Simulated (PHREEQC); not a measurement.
Part of a PHREEQC output (ion-association model, phreeqc.dat) (species under 1e-09 mol/kgw left out):

```
Initial solution 1.

-----------------------------Solution composition------------------------------

	Elements           Molality       Moles

	F                 1.400e-02   1.400e-02
	Na                3.400e-03   3.400e-03
	P                 1.700e-03   1.700e-03

----------------------------Description of solution----------------------------

                                       pH  =   2.735      Charge balance
                                       pe  =   4.000
    Specific Conductance (µS/cm,  25°C)  = 1056
                        Density (g/cm³)  =   0.99739
                               Volume (L)  =   1.00314
                        Activity of water  =   1.000
                 Ionic strength (mol/kgw)  =   5.369e-03
                       Mass of water (kg)  =   1.000e+00
                 Total alkalinity (eq/kg)  =  -1.230e-02
                       Temperature (°C)  =  25.00
                  Electrical balance (eq)  =   6.652e-16
 Percent error, 100*(Cat-|An|)/(Cat+|An|)  =   0.00
                               Iterations  =   9
                                  Total H  = 1.110281e+02
                                  Total O  = 5.551302e+01

----------------------------Distribution of species----------------------------

                                               Log       Log       Log    mole V
   Species          Molality    Activity  Molality  Activity     Gamma  cm³/mol

   H+              1.975e-03   1.840e-03    -2.704    -2.735    -0.031      0.00
   H2O             5.551e+01   9.996e-01     1.744    -0.000     0.000     18.07
F             1.400e-02
   HF              9.838e-03   9.850e-03    -2.007    -2.007     0.001     12.50
   F-              3.864e-03   3.569e-03    -2.413    -2.447    -0.034     -1.28
   HF2-            1.459e-04   1.349e-04    -3.836    -3.870    -0.034     22.10
   NaF             6.443e-06   6.451e-06    -5.191    -5.190     0.001      7.26
Na            3.400e-03
   Na+             3.394e-03   3.141e-03    -2.469    -2.503    -0.034     -1.42
   NaF             6.443e-06   6.451e-06    -5.191    -5.190     0.001      7.26
P             1.700e-03
   H2PO4-          1.359e-03   1.259e-03    -2.867    -2.900    -0.033     33.25
   H3PO4           3.408e-04   3.413e-04    -3.467    -3.467     0.001     47.41
   HPO4-2          5.777e-08   4.249e-08    -7.238    -7.372    -0.133      6.87

------------------------------Saturation indices-------------------------------

  Phase               SI** log IAP   log K(298 K,   1 atm)

  H2(g)           -13.52    -16.62   -3.10  H2
  H2O(g)           -1.50     -0.00    1.50  H2O
  O2(g)           -56.25    -59.14   -2.89  O2

**For a gas, SI = log10(fugacity). Fugacity = pressure * phi / 1 atm.
  For ideal gases, phi = 1.
```

### Question
What share of the F does its main species hold, and what mean charge does dissolved F carry?

### Answer
HF holds 70 % of the F; over all its species the charge per F is -0.29.

No solid was allowed to form. Species that the database lacks are ignored. Rows of some solids may be left out of the saturation table. The pe isn't typed and stays at its default of 4, so the indices of metals, sulfur and redox gases mean little.
